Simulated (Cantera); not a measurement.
Source: NASA polynomial tables (part measured, part estimated), evaluated in Cantera. Values are per mole of reaction as written; species without (g) are pure solids or liquids, kept so even where they would boil at 1 bar.

Sr + H2(g) + NO2(g) → Sr(OH)2 + N(g)

```json
[
 {"T (K)": "1623", "ΔH° (kJ)": "-457.0", "ΔS° (J/K)": "-93.1", "ΔG° (kJ)": "-305.8", "log10 K": "9.84"},
 {"T (K)": "1648", "ΔH° (kJ)": "-455.7", "ΔS° (J/K)": "-92.3", "ΔG° (kJ)": "-303.5", "log10 K": "9.62"},
 {"T (K)": "1673", "ΔH° (kJ)": "___", "ΔS° (J/K)": "___", "ΔG° (kJ)": "___", "log10 K": "___"},
 {"T (K)": "1698", "ΔH° (kJ)": "___", "ΔS° (J/K)": "___", "ΔG° (kJ)": "___", "log10 K": "___"},
 {"T (K)": "1723", "ΔH° (kJ)": "___", "ΔS° (J/K)": "___", "ΔG° (kJ)": "___", "log10 K": "___"},
 {"T (K)": "1748", "ΔH° (kJ)": "-450.6", "ΔS° (J/K)": "-89.3", "ΔG° (kJ)": "-294.4", "log10 K": "8.80"},
 {"T (K)": "1773", "ΔH° (kJ)": "-449.3", "ΔS° (J/K)": "-88.6", "ΔG° (kJ)": "-292.2", "log10 K": "8.61"},
 {"T (K)": "1798", "ΔH° (kJ)": "-448.0", "ΔS° (J/K)": "-87.9", "ΔG° (kJ)": "-290.0", "log10 K": "8.43"},
 {"T (K)": "1823", "ΔH° (kJ)": "-446.8", "ΔS° (J/K)": "-87.2", "ΔG° (kJ)": "-287.8", "log10 K": "8.25"},
 {"T (K)": "1848", "ΔH° (kJ)": "-445.5", "ΔS° (J/K)": "-86.5", "ΔG° (kJ)": "-285.7", "log10 K": "8.07"}
]
```

Task: Fill in the missing entries.

Result: 
- 1673, ΔH° (kJ): -454.4
- 1673, ΔS° (J/K): -91.6
- 1673, ΔG° (kJ): -301.2
- 1673, log10 K: 9.40
- 1698, ΔH° (kJ): -453.1
- 1698, ΔS° (J/K): -90.8
- 1698, ΔG° (kJ): -298.9
- 1698, log10 K: 9.20
- 1723, ΔH° (kJ): -451.8
- 1723, ΔS° (J/K): -90.1
- 1723, ΔG° (kJ): -296.7
- 1723, log10 K: 8.99
